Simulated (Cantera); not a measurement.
# Thermodynamics of silicon carbide growth, feed SiHCl3 + C2H4 + H2

Feed: 1 mol SiHCl3, 0.083 mol C2H4, a varied amount of H2, equilibrated at 10.0 mbar.

Method: chemical equilibrium by Gibbs-energy minimisation in Cantera with the NASA 1993 tables (ideal gas, pure condensed phases). Candidate condensed phases: C, C6H6, C7H8, C8H18, Si, SiC; 109 gas species. Mutual solubility and eutectic melting of coexisting phases are not modelled. The tables' values for SiCl3 are old estimates. Kinetics and transport are ignored.

Q: Map the stable condensed phases over T = 1352, 1402, 1452, 1502, 1552, 1602, 1652, 1702, 1752, 1802 °C and n(H2) in mol = 190, 210, 240, 270, 300, 340, 390, 430, 490, 550, 620, 700, 790.

A: 
```
T in °C \ n(H2) in mol
         190 210 240 270 300 340 390 430 490 550 620 700 790
   1802    A   A   A   A   A   A   A   B   B   B   B   B   B
   1752    A   A   A   A   A   A   A   A   A   A   A   A   B
   1702    A   A   A   A   A   A   A   A   A   A   A   A   A
   1652    C   C   C   C   C   C   A   A   A   A   A   A   A
   1602    C   C   C   C   C   C   C   C   C   C   C   C   A
   1552    C   C   C   C   C   C   C   C   C   C   C   C   C
   1502    C   C   C   C   C   C   C   C   C   C   C   C   C
   1452    C   C   C   C   C   C   C   C   C   C   C   C   C
   1402    C   C   C   C   C   C   C   C   C   C   C   C   C
   1352    C   C   C   C   C   C   C   C   C   C   C   C   C
```
A: SiC; B: gas only; C: Si + SiC.
